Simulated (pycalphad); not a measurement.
An equivalent pycalphad script:

```python
from pycalphad import Database, equilibrium, calculate, variables as v
import numpy as np
db = Database('COST507.tdb')
comps = ['TI', 'SI', 'FE', 'VA']
phases = ['BCC_B2', 'DIAMOND_A4', 'FCC_A1', 'FE2SI', 'FE5SI3', 'FESI', 'FESI2_H', 'FESI2_L', 'FETI', 'HCP_A3', 'LAVES_C14', 'LIQUID', 'SI2TI', 'SI3TI5', 'SI4TI5', 'SITI', 'SITI3']
eq = equilibrium(db, comps, phases, {v.X('SI'): 0.0106, v.X('FE'): 0.0072, v.T: np.arange(2250, 499, -50), v.P: 101325, v.N: 1}, output=['HM', 'SM'])
```

Computed with pycalphad from the COST 507 light-alloy database (1999), at 1 atm. The database dates from 1999; later assessments differ in places, in temperatures and in the compounds included. Not assessed as a whole: an extrapolation from subsystems, which can miss ternary compounds. Phase fractions are per mole of atoms. Kinetics are ignored, which matters at the lower temperatures.

Results at three of the temperatures:

```
T = 1950.00 K, P = 101325 Pa, N = 1 mol of atoms
G = -124583 J/mol, H = 68177 J/mol, S = 98.85 J/(mol K)  (SER reference)
chemical potentials (J/mol): Ti -121451, Si -331365, Fe -247387
phase             fraction      x(Ti)      x(Si)      x(Fe)
LIQUID              1.0000     0.9822     0.0106     0.0072
```

```
T = 1600.00 K, P = 101325 Pa, N = 1 mol of atoms
G = -93295 J/mol, H = 41587 J/mol, S = 84.30 J/(mol K)  (SER reference)
chemical potentials (J/mol): Ti -90723, Si -270469, Fe -183224
phase             fraction      x(Ti)      x(Si)      x(Fe)
BCC_A2              1.0000     0.9822     0.0106     0.0072
```

```
T = 1350.00 K, P = 101325 Pa, N = 1 mol of atoms
G = -72882 J/mol, H = 33660 J/mol, S = 78.92 J/(mol K)  (SER reference)
chemical potentials (J/mol): Ti -70369, Si -250298, Fe -154457
phase             fraction      x(Ti)      x(Si)      x(Fe)
BCC_A2              1.0000     0.9822     0.0106     0.0072
```

Changes of the phase set, refined by bisection:

```
T (°C)             phases above             phases below
------  -----------------------  -----------------------
1636.5                   LIQUID          BCC_A2 + LIQUID
1501.7          BCC_A2 + LIQUID                   BCC_A2
850.0                    BCC_A2          BCC_A2 + HCP_A3
847.9           BCC_A2 + HCP_A3  BCC_A2 + HCP_A3 + SITI3
574.6   BCC_A2 + HCP_A3 + SITI3    FETI + HCP_A3 + SITI3
```

Database names, with the compositions (at.%) that they take in these runs: SITI3: Ti 75 Si 25; FETI: Ti 50 Fe 50. BCC_A2 is bcc; HCP_A3 is hcp.
